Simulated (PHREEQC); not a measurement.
PHREEQC input (ion-association model, phreeqc.dat):

```
SOLUTION 1
  temp 25
  units mmol/kgw
  pH 7 charge
  Cl 40
  S(6) 34.18
  Fe(2) 34
  Mg 0.18
END
```

Output:

```
Initial solution 1.

-----------------------------Solution composition------------------------------

	Elements           Molality       Moles

	Cl                4.000e-02   4.000e-02
	Fe(2)             3.400e-02   3.400e-02
	Mg                1.800e-04   1.800e-04
	S(6)              3.418e-02   3.418e-02

----------------------------Description of solution----------------------------

                                       pH  =   1.668      Charge balance
                                       pe  =   4.000
    Specific Conductance (µS/cm,  25°C)  = 13787
                        Density (g/cm³)  =   1.00263
                               Volume (L)  =   1.00401
                        Activity of water  =   0.998
                 Ionic strength (mol/kgw)  =   1.152e-01
                       Mass of water (kg)  =   1.000e+00
                 Total alkalinity (eq/kg)  =  -4.000e-02
                       Temperature (°C)  =  25.00
                  Electrical balance (eq)  =   2.798e-10
 Percent error, 100*(Cat-|An|)/(Cat+|An|)  =   0.00
                               Iterations  =   8
                                  Total H  = 1.110524e+02
                                  Total O  = 5.564294e+01

----------------------------Distribution of species----------------------------

                                               Log       Log       Log    mole V
   Species          Molality    Activity  Molality  Activity     Gamma  cm³/mol

   H+              2.623e-02   2.150e-02    -1.581    -1.668    -0.086      0.00
   OH-             6.257e-13   4.698e-13   -12.204   -12.328    -0.125     -3.69
   H2O             5.551e+01   9.979e-01     1.744    -0.001     0.000     18.07
Cl            4.000e-02
   Cl-             3.950e-02   2.987e-02    -1.403    -1.525    -0.121     18.36
   FeCl+           5.045e-04   3.902e-04    -3.297    -3.409    -0.112     (0)
Fe(2)         3.400e-02
   Fe+2            2.460e-02   9.462e-03    -1.609    -2.024    -0.415    -21.42
   FeSO4           7.494e-03   7.696e-03    -2.125    -2.114     0.012     18.97
   FeHSO4+         1.406e-03   1.088e-03    -2.852    -2.964    -0.112     (0)
   FeCl+           5.045e-04   3.902e-04    -3.297    -3.409    -0.112     (0)
   FeOH+           1.794e-10   1.389e-10    -9.746    -9.857    -0.111     (0)
   Fe(OH)2         5.343e-20   5.486e-20   -19.272   -19.261     0.012     (0)
   Fe(OH)3-        1.222e-28   9.460e-29   -27.913   -28.024    -0.111     (0)
H(0)          6.373e-15
   H2              3.187e-15   3.272e-15   -14.497   -14.485     0.012     28.61
Mg            1.800e-04
   Mg+2            1.277e-04   5.011e-05    -3.894    -4.300    -0.406    -21.10
   MgSO4           5.232e-05   5.373e-05    -4.281    -4.270     0.012      5.84
   MgOH+           1.064e-14   8.445e-15   -13.973   -14.073    -0.100     (0)
O(0)          0.000e+00
   O2              0.000e+00   0.000e+00   -63.423   -63.412     0.012     30.40
S(6)          3.418e-02
   SO4-2           1.287e-02   4.574e-03    -1.891    -2.340    -0.449     15.67
   HSO4-           1.236e-02   9.560e-03    -1.908    -2.020    -0.112     40.56
   FeSO4           7.494e-03   7.696e-03    -2.125    -2.114     0.012     18.97
   FeHSO4+         1.406e-03   1.088e-03    -2.852    -2.964    -0.112     (0)
   MgSO4           5.232e-05   5.373e-05    -4.281    -4.270     0.012      5.84

------------------------------Saturation indices-------------------------------

  Phase               SI** log IAP   log K(298 K,   1 atm)

  H2(g)           -11.38    -14.49   -3.10  H2
  H2O(g)           -1.50     -0.00    1.50  H2O
  Melanterite      -2.16     -4.37   -2.21  FeSO4:7H2O
  O2(g)           -60.52    -63.41   -2.89  O2

**For a gas, SI = log10(fugacity). Fugacity = pressure * phi / 1 atm.
  For ideal gases, phi = 1.
```

No solid was allowed to form. Rows of some solids may be left out of the saturation table. The pe isn't typed and stays at its default of 4, so the indices of metals, sulfur and redox gases mean little.
